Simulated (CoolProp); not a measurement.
The fluid at 293.15 K and 0.0587 MPa is compressed adiabatically to 0.334 MPa with isentropic efficiency 0.8. The same conditions are run with several fluids, on thermodynamics alone (safety and materials aside).

Model: reference Helmholtz-energy equation of state of each fluid (R236EA: Rui 2013; neopentane: Lemmon 2006; methane: Setzmann 1991; ethylene: Smukala 2000; R1123: Akasaka 2020), in CoolProp.

```csv
fluid,work (kJ/kg),final temperature (K),final density (kg/m³)
R236EA,35.3,337.9,19.5
neopentane,74.4,339.8,9.30
methane,403,457.5,1.41
ethylene,221,421.5,2.69
R1123,70.8,373.7,8.97
```
